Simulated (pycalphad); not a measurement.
Invariant reactions of Al-Zr

Computed with pycalphad from the COST 507 light-alloy database (1999), at 1 atm. The database dates from 1999; later assessments differ in places, in temperatures and in the compounds included. Diffusion is slow at the low end, where real alloys seldom reach equilibrium.

| type | reaction on cooling | T (K) | Zr in phase 1 (at.%) | Zr in phase 2 (at.%) | Zr in phase 3 (at.%) |
|---|---|---|---|---|---|
| eutectic | liquid → AL3ZR + AL2ZR | 1887.9 | 25.0 | 27.7 | 33.3 |
| peritectic | AL2ZR + liquid → AL3ZR2 | 1869.1 | 33.3 | 40.0 | 41.0 |
| eutectic | liquid → AL3ZR2 + AL4ZR5 | 1765.3 | 40.0 | 52.5 | 55.6 |
| peritectic | AL4ZR5 + liquid → AL2ZR3 | 1701.8 | 55.6 | 60.0 | 65.3 |
| peritectic | AL2ZR3 + liquid → AL3ZR5 | 1655.8 | 60.0 | 62.5 | 69.6 |
| eutectic | liquid → AL3ZR5 + bcc | 1648.7 | 62.5 | 70.2 | 76.9 |
| peritectoid | AL3ZR2 + AL4ZR5 → ALZR | 1529.5 | 40.0 | 50.0 | 55.6 |
| peritectoid | AL3ZR5 + bcc → ALZR2 | 1524.3 | 62.5 | 66.7 | 80.1 |
| peritectoid | ALZR2 + bcc → ALZR3 | 1252.4 | 66.7 | 75.0 | 87.7 |
| eutectoid | AL3ZR5 → AL2ZR3 + ALZR2 | 1241.7 | 60.0 | 62.5 | 66.7 |
| peritectoid | ALZR3 + bcc → hcp | 1212.1 | 75.0 | 87.9 | 89.4 |
| peritectic | liquid + AL3ZR → fcc | 933.8 | 0.03 | 0.08 | 25.0 |

Phases 1 to 3 are ordered by rising Zr content. The map covers 500 K to 2350 K; reactions that its mapper missed or could not classify are not listed.

Database names, with the compositions (at.%) that they take in these runs: AL3ZR: Al 75 Zr 25; AL2ZR: Al 67 Zr 33; AL3ZR2: Al 60 Zr 40; AL4ZR5: Zr 56 Al 44; AL2ZR3: Zr 60 Al 40; AL3ZR5: Zr 62 Al 38; ALZR: Al 50 Zr 50; ALZR2: Zr 67 Al 33; ALZR3: Zr 75 Al 25.
